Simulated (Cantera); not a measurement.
Standard-state values (1 bar) from the NASA 1993 polynomials, evaluated with Cantera. Values are per mole of reaction as written; species without (g) are pure solids or liquids, kept so even where they would boil at 1 bar.

8 Li + 2 NO2(g) ⇌ N2(g) + 4 Li2O

```
T (K)  ΔH° (kJ)  ΔS° (J/K)  ΔG° (kJ)  log10 K
-----  --------  ---------  --------  -------
1575        ___        ___       ___      ___
1625        ___        ___       ___      ___
1675        ___        ___       ___      ___
1725    -2436.0     -392.1   -1759.7    53.28
1775    -2432.2     -389.9   -1740.1    51.21
1825        ___        ___       ___      ___
```

Fill in the missing entries.


- 1575, ΔH° (kJ): -2447.3
- 1575, ΔS° (J/K): -398.9
- 1575, ΔG° (kJ): -1819.0
- 1575, log10 K: 60.32
- 1625, ΔH° (kJ): -2443.6
- 1625, ΔS° (J/K): -396.6
- 1625, ΔG° (kJ): -1799.1
- 1625, log10 K: 57.83
- 1675, ΔH° (kJ): -2439.8
- 1675, ΔS° (J/K): -394.3
- 1675, ΔG° (kJ): -1779.3
- 1675, log10 K: 55.49
- 1825, ΔH° (kJ): -2428.5
- 1825, ΔS° (J/K): -387.8
- 1825, ΔG° (kJ): -1720.7
- 1825, log10 K: 49.25
